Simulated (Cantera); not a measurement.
Standard-state values (1 bar) from the NASA 1993 polynomials, evaluated with Cantera. Values are per mole of reaction as written; species without (g) are pure solids or liquids, kept so even where they would boil at 1 bar. NbO: taken at fixed stoichiometry.

N(g) + NbO2(g) = NbO + NO(g)

| T (K) | ΔH° (kJ) | ΔS° (J/K) | ΔG° (kJ) | log10 K | condensed phases |
|---|---|---|---|---|---|
| 448 | (withheld) | (withheld) | (withheld) | (withheld) | NbO(s) |
| 648 | -599.1 | -165.1 | -492.2 | 39.67 | NbO(s) |
| 848 | -597.8 | -163.3 | -459.3 | 28.29 | NbO(s) |
| 1048 | -596.1 | -161.6 | -426.8 | 21.27 | NbO(s) |
| 1248 | -594.0 | -159.7 | -394.7 | 16.52 | NbO(s) |
| 1448 | -591.5 | -157.9 | -362.9 | 13.09 | NbO(s) |
| 1648 | -588.6 | -156.0 | -331.5 | 10.51 | NbO(s) |
| 1848 | (withheld) | (withheld) | (withheld) | (withheld) | NbO(s) |
| 2048 | -581.6 | -152.2 | -269.9 | 6.88 | NbO(s) |
| 2248 | -492.2 | -111.7 | -241.1 | 5.60 | NbO(l) |
| 2448 | -488.0 | -109.9 | -218.9 | 4.67 | NbO(l) |

Task: Fill in the missing entries.

Result: 
- 448, ΔH° (kJ): -600.2
- 448, ΔS° (J/K): -167.1
- 448, ΔG° (kJ): -525.4
- 448, log10 K: 61.25
- 1848, ΔH° (kJ): -585.3
- 1848, ΔS° (J/K): -154.1
- 1848, ΔG° (kJ): -300.5
- 1848, log10 K: 8.49
